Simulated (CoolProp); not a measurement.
A single-stage vapour-compression cycle with CHF3 (R23): evaporating at 205.15 K (dew point), condensing at 237.15 K (bubble point), superheat 2 K, subcooling 8 K, compressor efficiency 0.6, no pressure losses. Each further row changes one setting.

Values from CoolProp's reference Helmholtz-energy equation of state, Penoncello 2003.

```json
[
 {"case": "as stated", "cooling COP": "3.42", "pressure ratio": "3.82", "discharge temperature (K)": "296.6", "refrigerating effect (kJ/kg)": "197", "volumetric capacity (kJ/m³)": "1840"},
 {"case": "evaporating temperature 210.15 K", "cooling COP": "4.25", "pressure ratio": "[?]", "discharge temperature (K)": "[?]", "refrigerating effect (kJ/kg)": "199", "volumetric capacity (kJ/m³)": "2330"},
 {"case": "condensing temperature 232.15 K", "cooling COP": "4.16", "pressure ratio": "[?]", "discharge temperature (K)": "283.8", "refrigerating effect (kJ/kg)": "204", "volumetric capacity (kJ/m³)": "1900"},
 {"case": "subcooling 13 K", "cooling COP": "3.54", "pressure ratio": "3.82", "discharge temperature (K)": "296.6", "refrigerating effect (kJ/kg)": "204", "volumetric capacity (kJ/m³)": "1900"},
 {"case": "superheat 12 K", "cooling COP": "3.34", "pressure ratio": "3.82", "discharge temperature (K)": "310.1", "refrigerating effect (kJ/kg)": "205", "volumetric capacity (kJ/m³)": "[?]"},
 {"case": "compressor efficiency 0.5", "cooling COP": "2.85", "pressure ratio": "3.82", "discharge temperature (K)": "[?]", "refrigerating effect (kJ/kg)": "197", "volumetric capacity (kJ/m³)": "1840"}
]
```

Q: What belongs in the gaps?

A: 
- evaporating temperature 210.15 K, pressure ratio: 3.01
- evaporating temperature 210.15 K, discharge temperature (K): 285.4
- condensing temperature 232.15 K, pressure ratio: 3.18
- superheat 12 K, volumetric capacity (kJ/m³): 1790
- compressor efficiency 0.5, discharge temperature (K): 311.0
